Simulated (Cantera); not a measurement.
A freely propagating, adiabatic, planar premixed flame of 21.7 % CO, 1.02 % H2, 2.61 % CH4, 13.8 % O2, 60.8 % N2, equivalence ratio 1.2, unburnt at 375 K and 4.10 bar; mixture-averaged transport, grid criteria slope 0.08 and curve 0.16, no radiation.

Cantera simulation using GRI-Mech 3.0 (53 species, 325 reactions); the numbers are that mechanism's predictions, not measurements. Burning velocities carry a grid error of a few per cent, more on coarse grids.

Task: Predict: laminar burning velocity; thermal thickness; peak x(H2O2); peak x(C2H2); peak x(CH2CO).

Result: laminar burning velocity: 56.1 cm/s
thermal thickness: 0.117 mm
peak x(H2O2): 9.73e-5
peak x(C2H2): 3.80e-7
peak x(CH2CO): 1.12e-5
